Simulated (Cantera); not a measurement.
**Dilute partial oxidation**

A perfectly stirred reactor is fed with 1.66 % C2H4, 0.587 % O2, 97.8 % N2, at 1100000 Pa; it is held at 1575 K, and followed from long to short residence time.

Model: GRI-Mech 3.0 (53 species, 325 reactions), integrated in Cantera. GRI-Mech 3.0 was tuned for natural gas; its chemistry of ethylene as a main component is partial and can be far from experiment. GRI-Mech 3.0 stops at C3 and has no aromatics, soot or wall deposition, so with more carbon than oxygen in the feed, carbon stays in small species such as C2H2 where larger ones or solid carbon would form.

```json
[
 {"τ (s)": "1.5", "x C2H4": "0.000277", "x O2": "1.84e-5", "x N2O": "1.16e-10", "x H2O": "0.00277", "x HO2": "5.18e-9"},
 {"τ (s)": "0.52", "x C2H4": "0.000298", "x O2": "4.61e-5", "x N2O": "3.13e-10", "x H2O": "0.00341", "x HO2": "1.44e-8"},
 {"τ (s)": "0.18", "x C2H4": "0.000365", "x O2": "9.98e-5", "x N2O": "7.68e-10", "x H2O": "0.00374", "x HO2": "3.75e-8"},
 {"τ (s)": "0.060", "x C2H4": "0.000510", "x O2": "0.000191", "x N2O": "1.71e-9", "x H2O": "0.00385", "x HO2": "9.38e-8"},
 {"τ (s)": "0.020", "x C2H4": "0.000772", "x O2": "0.000330", "x N2O": "3.30e-9", "x H2O": "0.00381", "x HO2": "2.17e-7"},
 {"τ (s)": "0.0070", "x C2H4": "0.00121", "x O2": "0.000524", "x N2O": "5.40e-9", "x H2O": "0.00364", "x HO2": "4.50e-7"},
 {"τ (s)": "0.0024", "x C2H4": "0.00196", "x O2": "0.000804", "x N2O": "7.83e-9", "x H2O": "0.00333", "x HO2": "8.82e-7"},
 {"τ (s)": "0.00081", "x C2H4": "0.00320", "x O2": "0.00119", "x N2O": "1.00e-8", "x H2O": "0.00289", "x HO2": "1.64e-6"},
 {"τ (s)": "0.00027", "x C2H4": "0.00509", "x O2": "0.00170", "x N2O": "1.14e-8", "x H2O": "0.00237", "x HO2": "2.98e-6"}
]
```
x: mole fraction; the columns are a selection and need not sum to one.
